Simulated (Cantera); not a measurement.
Standard-state values (1 bar) from the NASA 1993 polynomials, evaluated with Cantera. Values are per mole of reaction as written; species without (g) are pure solids or liquids, kept so even where they would boil at 1 bar.

2 NH3(g) + 4 ZrO2(g) ⇌ 4 Zr + 3 H2O2(g) + 2 NO(g)

| T (K) | ΔH° (kJ) | ΔS° (J/K) | ΔG° (kJ) | log10 K | condensed phases |
|---|---|---|---|---|---|
| 300 | 1010.3 | -199.8 | 1070.2 | -186.34 | Zr(α) |
| 1650 | … | … | … | … | Zr(β) |
| 1750 | 1077.8 | -127.1 | 1300.1 | -38.81 | Zr(β) |
| 1850 | 1082.7 | -124.4 | 1312.7 | -37.06 | Zr(β) |
| 1950 | … | … | … | … | Zr(β) |
| 2050 | 1093.7 | -118.7 | 1337.0 | -34.07 | Zr(β) |
| 2150 | 1184.3 | -76.0 | 1347.8 | -32.74 | Zr(l) |
| 2250 | 1193.1 | -72.0 | 1355.2 | -31.46 | Zr(l) |
| 2350 | 1201.9 | -68.2 | 1362.2 | -30.28 | Zr(l) |
| 2450 | 1210.7 | -64.5 | 1368.8 | -29.18 | Zr(l) |

**Question.** Fill in the missing entries.

**Answer.** 
- 1650, ΔH° (kJ): 1073.3
- 1650, ΔS° (J/K): -129.7
- 1650, ΔG° (kJ): 1287.3
- 1650, log10 K: -40.75
- 1950, ΔH° (kJ): 1088.0
- 1950, ΔS° (J/K): -121.6
- 1950, ΔG° (kJ): 1325.0
- 1950, log10 K: -35.49
